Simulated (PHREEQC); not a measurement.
Solution (25 °C): 0.0042 mol/kgw CsF, 0.0002 mol/kgw (CH3)4NF, 0.053 mol/kgw (NH4)2HPO4 and 0.0046 mol/kgw KOH. Closed to the air; pH follows from the charge balance.

Model: ion-association model, wateq4f.dat, run in PHREEQC.

The ionic strength comes out as 0.159 mol/kgw. What activity coefficients do HPO4-2, H2PO4-, K+, OH-, KHPO4- get?

HPO4-2 0.32, H2PO4- 0.76, K+ 0.73, OH- 0.73, KHPO4- 0.76.

No solid was allowed to form. Species that the database lacks are ignored. (CH3)4N+ isn't in the database: it is added as a free cation with an ion size of 4 Å. H3PO4, which wateq4f.dat lacks, is added to it with the constant of phreeqc.dat.
